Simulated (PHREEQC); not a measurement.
Ca(OH)2 is added in steps, without added water, to 1 kg of water holding 2.6 mmol/kgw NaAlO2, 22 mmol/kgw ZnI2 and 43 mmol/kgw MgCl2, at 20 °C. Oxygen is held at 0.21 atm. CO2 from the air is kept out. Solids allowed: Brucite, Portlandite, Al(OH)3(a), Zn(OH)2-e, Zn5(OH)8Cl2, Halite. Others were left out.

Base run: PHREEQC, ion-association model, wateq4f.dat. Each further column changes one thing. The table gives pH.

| Ca(OH)2 added (mol) | base | diluted 2-fold with water | ZnI2 replaced by NaI at the same molality | no solid may form |
|---|---|---|---|---|
| 0 | 6.49 | 6.68 | 9.33 | 7.09 |
| 0.008875 | 6.70 | 7.99 | 9.54 | 8.61 |
| 0.01775 | 8.26 | 9.70 | 9.61 | 9.09 |
| 0.02662 | 9.53 | 9.90 | 9.70 | 10.86 |
| 0.0355 | 9.59 | 11.71 | 9.87 | 11.45 |
| 0.04437 | 9.66 | 12.29 | 11.34 | 11.79 |
| 0.05325 | 9.79 | 12.50 | 12.20 | 12.05 |
| 0.06212 | 10.09 | 12.50 | 12.46 | 12.25 |
| 0.071 | 11.92 | 12.50 | 12.48 | 12.41 |

 In at least one series the solution becomes supersaturated in solids that the run did not let form, among them Brucite, Al(OH)3(a), Zn(OH)2-e, Zn5(OH)8Cl2. Solids allowed in the column 'ZnI2 replaced by NaI at the same molality': Brucite, Portlandite, Al(OH)3(a), Halite.
